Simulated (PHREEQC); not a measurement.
PHREEQC input (ion-association model, phreeqc.dat):

```
SOLUTION 1
  temp 29
  units mmol/kgw
  pH 7 charge
  S(6) 1
  Fe(2) 1
  Cl 130
  Cu(2) 36
  Na 17
END
```

Output (species under 1e-12 mol/kgw left out):

```
Initial solution 1.

-----------------------------Solution composition------------------------------

	Elements           Molality       Moles

	Cl                1.300e-01   1.300e-01
	Cu(2)             3.600e-02   3.600e-02
	Fe(2)             1.000e-03   1.000e-03
	Na                1.700e-02   1.700e-02
	S(6)              1.000e-03   1.000e-03

----------------------------Description of solution----------------------------

                                       pH  =   1.486      Charge balance
                                       pe  =   4.000
    Specific Conductance (µS/cm,  29°C)  = 24121
                        Density (g/cm³)  =   1.00188
                               Volume (L)  =   1.00559
                        Activity of water  =   0.996
                 Ionic strength (mol/kgw)  =   1.587e-01
                       Mass of water (kg)  =   1.000e+00
                 Total alkalinity (eq/kg)  =  -4.100e-02
                       Temperature (°C)  =  29.00
                  Electrical balance (eq)  =   4.207e-12
 Percent error, 100*(Cat-|An|)/(Cat+|An|)  =   0.00
                               Iterations  =   9
                                  Total H  = 1.110534e+02
                                  Total O  = 5.551022e+01

----------------------------Distribution of species----------------------------

                                               Log       Log       Log    mole V
   Species          Molality    Activity  Molality  Activity     Gamma  cm³/mol

   H+              4.054e-02   3.266e-02    -1.392    -1.486    -0.094      0.00
   H2O             5.551e+01   9.963e-01     1.744    -0.002     0.000     18.09
Cl            1.300e-01
   Cl-             1.252e-01   9.155e-02    -0.902    -1.038    -0.136     18.52
   CuCl+           4.425e-03   3.248e-03    -2.354    -2.488    -0.134      0.11
   CuCl2           1.607e-04   1.667e-04    -3.794    -3.778     0.016     35.39
   FeCl+           5.464e-05   4.127e-05    -4.263    -4.384    -0.122     (0)
   CuCl3-          7.909e-08   5.806e-08    -7.102    -7.236    -0.134     (0)
   CuCl4-2         9.112e-11   2.919e-11   -10.040   -10.535    -0.494     (0)
Cu(2)         3.600e-02
   Cu+2            3.120e-02   1.087e-02    -1.506    -1.964    -0.458    -25.85
   CuCl+           4.425e-03   3.248e-03    -2.354    -2.488    -0.134      0.11
   CuSO4           2.171e-04   2.252e-04    -3.663    -3.648     0.016     13.56
   CuCl2           1.607e-04   1.667e-04    -3.794    -3.778     0.016     35.39
   CuCl3-          7.909e-08   5.806e-08    -7.102    -7.236    -0.134     (0)
   CuOH+           4.514e-09   3.314e-09    -8.345    -8.480    -0.134     (0)
   CuCl4-2         9.112e-11   2.919e-11   -10.040   -10.535    -0.494     (0)
   Cu2(OH)2+2      2.185e-11   7.111e-12   -10.661   -11.148    -0.487     (0)
Fe(2)         1.000e-03
   Fe+2            9.376e-04   3.266e-04    -3.028    -3.486    -0.458    -21.07
   FeCl+           5.464e-05   4.127e-05    -4.263    -4.384    -0.122     (0)
   FeSO4           5.943e-06   6.164e-06    -5.226    -5.210     0.016     15.01
   FeHSO4+         1.781e-06   1.346e-06    -5.749    -5.871    -0.122     (0)
   FeOH+           5.622e-12   4.230e-12   -11.250   -11.374    -0.124     (0)
Na            1.700e-02
   Na+             1.699e-02   1.288e-02    -1.770    -1.890    -0.120     -0.80
   NaSO4-          8.614e-06   6.537e-06    -5.065    -5.185    -0.120     16.99
S(6)          1.000e-03
   HSO4-           4.538e-04   3.427e-04    -3.343    -3.465    -0.122     40.87
   SO4-2           3.128e-04   9.876e-05    -3.505    -4.005    -0.501     16.40
   CuSO4           2.171e-04   2.252e-04    -3.663    -3.648     0.016     13.56
   NaSO4-          8.614e-06   6.537e-06    -5.065    -5.185    -0.120     16.99
   FeSO4           5.943e-06   6.164e-06    -5.226    -5.210     0.016     15.01
   FeHSO4+         1.781e-06   1.346e-06    -5.749    -5.871    -0.122     (0)

------------------------------Saturation indices-------------------------------

  Phase               SI** log IAP   log K(302 K,   1 atm)

  H2(g)           -11.03    -14.14   -3.11  H2
  H2O(g)           -1.40     -0.00    1.40  H2O
  Halite           -4.50     -2.93    1.57  NaCl
  Melanterite      -5.34     -7.50   -2.16  FeSO4:7H2O
  O2(g)           -59.91    -62.83   -2.92  O2

**For a gas, SI = log10(fugacity). Fugacity = pressure * phi / 1 atm.
  For ideal gases, phi = 1.
```

This is a speciation only: nothing precipitates in the calculation. Rows of some solids may be left out of the saturation table. The pe isn't typed and stays at its default of 4, so the indices of metals, sulfur and redox gases mean little.
